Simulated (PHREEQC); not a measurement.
Predominance of Cu at 25 °C: total Cu 8e-05 mol/kgw, in an inert sodium salt; pH is set by adding NaOH or an inert acid, and the ionic strength runs from 0.010 to 0.46 mol/kgw over the map. No CO2 enters from the air. The second axis is log10 of total S(6) in mol/kgw; Cu is present as Cu(2), under 0.21 atm of O2. The run lets Tenorite, Brochantite, Antlerite, Chalcanthite precipitate or redissolve, and no other solid.  Each point names the form that holds most of the Cu.

Equilibrium calculation in PHREEQC: ion-association model, wateq4f.dat.

Problem. At log total S(6) = -3.9, how does the predominant form change with pH (grid from 2 to 12, step 0.83)?

Solution. Cu+2 at pH 2 to 5.33; Tenorite (solid) at pH 6.17 to 12.

Problem. At log total S(6) = -6.4, how does the predominant form change with pH (grid from 2 to 12, step 0.83)?

Solution. Cu+2 at pH 2 to 5.33; Tenorite (solid) at pH 6.17 to 12.

Phases and species missing from the database can't appear, and slow reactions may keep a real system off this map.
